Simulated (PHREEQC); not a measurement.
Part of a PHREEQC output (Pitzer model, pitzer.dat) (species under 1e-09 mol/kgw left out):

```
Initial solution 1.

-----------------------------Solution composition------------------------------

	Elements           Molality       Moles

	Cl                2.400e+00   2.400e+00
	Mg                4.400e-01   4.400e-01
	S(6)              4.400e-01   4.400e-01

----------------------------Description of solution----------------------------

                                       pH  =  -0.753      Charge balance
                                       pe  =   4.000
    Specific Conductance (µS/cm,  25°C)  = 410234
                        Density (g/cm³)  =   1.07770
                               Volume (L)  =   1.05825
                        Activity of water  =   0.880
                 Ionic strength (mol/kgw)  =   3.492e+00
                       Mass of water (kg)  =   1.000e+00
                 Total alkalinity (eq/kg)  =  -2.400e+00
                       Temperature (°C)  =  25.00
                  Electrical balance (eq)  =   1.704e-10
 Percent error, 100*(Cat-|An|)/(Cat+|An|)  =   0.00
                               Iterations  =  25
                         Gamma iterations  =   6
                      Osmotic coefficient  =   1.32890
                         Density of water  =   0.99704
                                  Total H  = 1.134124e+02
                                  Total O  = 5.726622e+01

----------------------------Distribution of species----------------------------

                                                    MacInnes  MacInnes
                                MacInnes       Log       Log       Log    mole V
   Species          Molality    Activity  Molality  Activity     Gamma  cm³/mol

   H+              2.066e+00   5.660e+00     0.315     0.753     0.438      0.00
   H2O             5.551e+01   8.799e-01     1.744    -0.056     0.000     18.07
Cl            2.400e+00
   Cl-             2.400e+00   1.374e+00     0.380     0.138    -0.242     19.66
Mg            4.400e-01
   Mg+2            4.400e-01   8.815e-01    -0.357    -0.055     0.302    -18.89
S(6)          4.400e-01
   HSO4-           3.339e-01   2.796e-01    -0.476    -0.553    -0.077     41.71
   SO4-2           1.061e-01   5.185e-04    -0.974    -3.285    -2.311     23.51

------------------------------Saturation indices-------------------------------

  Phase               SI** log IAP   log K(298 K,   1 atm)

  Bischofite       -4.70     -0.11    4.59  MgCl2:6H2O
  Brucite         -18.78    -29.66  -10.88  Mg(OH)2
  Epsomite         -1.88     -3.73   -1.85  MgSO4:7H2O
  H2O(g)           -1.56     -0.06    1.50  H2O
  Hexahydrite      -2.11     -3.67   -1.57  MgSO4:6H2O
  Kieserite        -3.13     -3.40   -0.27  MgSO4:H2O
  Leonhardite      -2.68     -3.56   -0.89  MgSO4:4H2O
  MgCl2_2H2O      -14.45      0.11   14.56  MgCl2:2H2O
  MgCl2_4H2O       -6.98     -0.00    6.98  MgCl2:4H2O
  Pentahydrite     -2.33     -3.62   -1.28  MgSO4:5H2O

**For a gas, SI = log10(fugacity). Fugacity = pressure * phi / 1 atm.
  For ideal gases, phi = 1.
```

### Question
What share of the S does its main species hold, and what mean charge does dissolved S carry?

### Answer
HSO4- holds 76 % of the S; over all its species the charge per S is -1.24.

Precipitation was switched off in this run. Species that the database lacks are ignored. In brines, pH and single-ion activities rest on the MacInnes convention. Rows of some solids may be left out of the saturation table. The pe isn't typed and stays at its default of 4, so the indices of metals, sulfur and redox gases mean little.
